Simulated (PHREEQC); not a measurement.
0.1 mol of SiO2(a) (SiO2) is brought to equilibrium with 1 kg of water, with rising amounts of NaBr, at 25 °C. O2 is buffered at 0.21 atm. The system is closed to CO2. Names ending in (a), (am) or -a are amorphous solids. Solids allowed: SiO2(a). Others were left out.

Model: ion-association model, wateq4f.dat, run in PHREEQC.

```csv
NaBr added (mol),pH,dissolved Si (mol/kgw)
0,6.26,0.00194
0.0417,6.26,0.00192
0.0833,6.25,0.00189
0.125,6.25,0.00187
0.167,6.25,0.00185
0.208,6.24,0.00183
0.25,6.24,0.00180
0.292,6.24,0.00178
0.333,6.24,0.00176
0.375,6.24,0.00174
0.417,6.24,0.00171
0.458,6.24,0.00169
0.5,6.24,0.00167
```

Species that the database lacks are ignored.
